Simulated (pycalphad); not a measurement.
**Invariant reactions of Mg-Zn**

Computed with pycalphad from the COST 507 light-alloy database (1999), at 1 atm. These are 1990s assessments: newer ones move some temperatures and phases.

```tsv
type	reaction on cooling	T (K)	Zn in phase 1 (wt.%)	Zn in phase 2 (wt.%)	Zn in phase 3 (wt.%)
peritectic	LAVES_C14 + liquid → MG2ZN11	654.4	84.6	93.7	96.6
eutectic	liquid → MG2ZN11 + hcp (Zn)	640.4	93.7	97.3	99.89
peritectic	liquid + MG2ZN3 → MGZN	620.2	53.1	74.5	80.1
eutectic	liquid → MG7ZN3 + MGZN	614.1	51.3	52.4	74.5
```

Phases 1 to 3 are ordered by rising Zn content. The map covers 350 K to 1150 K; reactions that its mapper missed or could not classify are not listed.

Database names, with the compositions (at.%) that they take in these runs: LAVES_C14: Zn 66 Mg 33; MG2ZN3: Zn 60 Mg 40; MG2ZN11: Zn 85 Mg 15; MGZN: Zn 52 Mg 48; MG7ZN3: Mg 72 Zn 28.
